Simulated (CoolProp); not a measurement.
The fluid at 310.11 K and 0.0266 MPa is throttled through a valve to 0.0128 MPa with no heat exchange. The same conditions are run with several fluids, on thermodynamics alone (safety and materials aside).

Values from CoolProp's reference Helmholtz-energy equation of state of each fluid (acetone: Lemmon 2006; R115: Lemmon 2016; R134a: Tillner-Roth 1994; R227EA: Lemmon 2016; R141b: Lemmon 2006).

| fluid | temperature change (K) | final density (kg/m³) |
|---|---|---|
| acetone | [?] | [?] |
| R115 | -0.2 | [?] |
| R134a | [?] | [?] |
| R227EA | -0.2 | [?] |
| R141b | [?] | [?] |

Task: Some entries are withheld; supply them.

Result: 
- acetone, temperature change (K): -1.6
- acetone, final density (kg/m³): 0.292
- R115, final density (kg/m³): 0.769
- R134a, temperature change (K): -0.3
- R134a, final density (kg/m³): 0.508
- R227EA, final density (kg/m³): 0.847
- R141b, temperature change (K): -0.5
- R141b, final density (kg/m³): 0.584
